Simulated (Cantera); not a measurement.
Input (Python, Cantera) and output of one run.

```python
import numpy as np
import cantera as ct

gas_names = """
    C CH CH2 CH3 CH2OH CH3O CH4 CH3OH CN CO CO2 COOH C2 C2H CHCO,ketyl C2H2,acetylene C2H2,vinylidene
    CH2CO,ketene C2H3,vinyl CH3CN CH3CO,acetyl C2H4 C2H4O,ethylen CH3CHO,ethanal CH3COOH (HCOOH)2 C2H5
    C2H6 CH3OCH3 C2H5OH CCN CNC C2N2 C2O C3 C3H3,propargyl C3H4,allene C3H4,propyne C3H4,cyclo-
    C3H5,allyl C3H6,propylene C3H6,cyclo- C3H6O C3H7,n-propyl C3H7,i-propyl C3H8 C3H8O,1propanol
    C3H8O,2propanol C3O2 C4 C4H2 C4H4,1,3-cyclo- C4H6,butadiene C4H6,2-butyne C4H6,cyclo- C4H8,1-butene
    C4H8,cis2-buten C4H8,tr2-butene C4H8,isobutene C4H8,cyclo- (CH3COOH)2 C4H9,n-butyl C4H9,i-butyl
    C4H9,s-butyl C4H9,t-butyl C4H10,isobutane C4H10,n-butane C4N2 C5 C5H6,1,3cyclo- C5H8,cyclo-
    C5H10,1-pentene C5H10,cyclo- C5H11,pentyl C5H11,t-pentyl C5H12,n-pentane C5H12,i-pentane
    CH3C(CH3)2CH3 C6H2 C6H5,phenyl C6H5O,phenoxy C6H6 C6H5OH,phenol C6H10,cyclo- C6H12,1-hexene
    C6H12,cyclo- C6H13,n-hexyl C7H7,benzyl C7H8 C7H8O,cresol C7H14,1-heptene C7H15,n-heptyl
    C7H16,n-heptane C8H8,styrene C8H10,ethylbenz C8H16,1-octene C8H17,n-octyl C8H18,isooctane
    C8H18,n-octane C9H19,n-nonyl C10H8,naphthale C10H21,n-decyl C12H9,o-bipheny C12H10,bipheny Fe FeC5O5
    FeO Fe(OH)2 H HCN HCO HCCN HNC HNCO HNO HNO2 HNO3 HO2 H2 HCHO,formaldehy HCOOH H2O H2O2 N NCO NH NH2
    NH3 NH2OH NO NO2 NO3 N2 N2H2 N2H4 N2O O OH O2 O3
""".split()
cond_names = """
    C(gr) C6H6(L) C7H8(L) C8H18(L),n-octa Fe(a) Fe(c) Fe(d) Fe(L) FeC5O5(L) FeO(s) FeO(L) Fe(OH)2(s)
    Fe(OH)3(s) Fe2O3(s) Fe3O4(s) H2O(s) H2O(L)
""".split()


def load(file, names, dense=False):
    # The tables refer to 1 bar. Condensed volumes are neglected.
    table = {s.name: s for s in ct.Species.list_from_file(file)}
    out = []
    for n in names:
        d = dict(table[n].input_data)
        d["thermo"] = dict(d["thermo"], **{"reference-pressure": 1e5})
        if dense:
            d["equation-of-state"] = {"model": "constant-volume", "density": "1e6 g/cm^3"}
        out.append(ct.Species.from_dict(d))
    return out


gas = ct.Solution(thermo="ideal-gas", species=load("nasa_gas.yaml", gas_names))
cond = {s.name: ct.Solution(thermo="fixed-stoichiometry", species=[s], name=s.name)
        for s in load("nasa_condensed.yaml", cond_names, dense=True)}
atoms = {
    'Fe': {'Fe': 1},
    'NH3': {'N': 1, 'H': 3},
    'CO': {'C': 1, 'O': 1},
}
top_T = {'C(gr)': 4500, 'Fe2O3(s)': 1830, 'Fe3O4(s)': 1870}  # K; cautious upper limits of use, not melting points


def equilibrate(T, P, feed):
    n = {}
    for name, mol in feed.items():
        for a, k in atoms[name].items():
            n[a] = n.get(a, 0.0) + k * mol
    gas.TPX = T, P, n
    mass = sum(n.values()) * gas.mean_molecular_weight
    gas.equilibrate("TP")
    valid = [c for c in cond.values() if c.min_temp <= T <= top_T.get(c.name, c.max_temp)]
    mix = ct.Mixture([(gas, mass / gas.mean_molecular_weight)] + [(c, 0.0) for c in valid])
    mix.T, mix.P = T, P
    mix.equilibrate("TP", solver="vcs", rtol=1e-11, max_steps=5000)
    return mix


results = []
feed = {'Fe': 1, 'NH3': 2.3, 'CO': 18}  # mol
T = 1175  # K
P = 180000  # Pa
mix = equilibrate(T, P, feed)
results.append((T, P, feed, dict(zip(mix.species_names, mix.species_moles))))
x = sorted(zip(gas.X, gas.species_names), reverse=True)
print(f"T = {T:g} K  P = {P:g} Pa  gas = {mix.phase_moles(0):.4g} mol")
print("   x: " + "  ".join(f"{s} {v:.3e}" for v, s in x if v > 1e-06))
print("   condensed (mol): " + ("  ".join(f"{mix.phase(i).name} {mix.phase_moles(i):.4g}"
      for i in range(1, mix.n_phases) if mix.phase_moles(i) > 1e-12) or "none"))
```

Output:

```
T = 1175 K  P = 180000 Pa  gas = 21.81 mol
   x: CO 7.616e-01  H2 1.495e-01  N2 5.272e-02  CO2 2.828e-02  H2O 7.105e-03  CH4 7.706e-04  NH3 5.146e-06  HCN 4.986e-06
   condensed (mol): C(gr) 0.7548  Fe(a) 1
```

Cantera equilibrium calculation (NASA polynomials, part measured and part estimated; ideal gas, pure solids and liquids). Condensed phases not in the tables: cementite and carbon dissolved in iron.
